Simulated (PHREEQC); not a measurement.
Predominance of Pb at 25 °C: total Pb 2e-06 mol/kgw, in an inert sodium salt; pH is set by adding NaOH or an inert acid, and the ionic strength runs from 0.010 to 0.54 mol/kgw over the map. No CO2 enters from the air. The second axis is log10 of total S(6) in mol/kgw; Pb is present as Pb, under 0.21 atm of O2. The run lets Litharge, Anglesite, Larnakite precipitate or redissolve, and no other solid.  Each point names the form that holds most of the Pb.

Model: ion-association model, wateq4f.dat, run in PHREEQC.

```
log total S(6) | pH from 1 to 9 in steps of 0.5
  -0.9 | a  b  b  b  b  b  b  b  b  b  b  b  b  b  d  d  d
 -1.32 | a  a  b  b  b  b  b  b  b  b  b  b  b  b  d  d  d
 -1.73 | a  a  a  b  b  b  b  b  b  b  b  b  b  b  d  d  d
 -2.15 | a  a  a  a  a  a  a  a  a  a  a  a  a  a  d  d  d
 -2.57 | a  a  a  a  a  a  a  a  a  a  a  a  a  a  d  d  d
 -2.98 | a  a  a  a  a  a  a  a  a  a  a  a  a  a  d  d  d
  -3.4 | a  a  a  a  a  a  a  a  a  a  a  a  a  a  c  c  c
 -3.82 | a  a  a  a  a  a  a  a  a  a  a  a  a  a  c  c  c
 -4.23 | a  a  a  a  a  a  a  a  a  a  a  a  a  a  c  c  c
 -4.65 | a  a  a  a  a  a  a  a  a  a  a  a  a  a  c  c  c
 -5.07 | a  a  a  a  a  a  a  a  a  a  a  a  a  a  c  c  c
 -5.48 | a  a  a  a  a  a  a  a  a  a  a  a  a  a  c  c  c
  -5.9 | a  a  a  a  a  a  a  a  a  a  a  a  a  a  c  c  c
```

Key: a = Pb+2, b = PbSO4 (aq), c = PbOH+, d = Larnakite (solid).

Phases and species missing from the database can't appear, and slow reactions may keep a real system off this map.
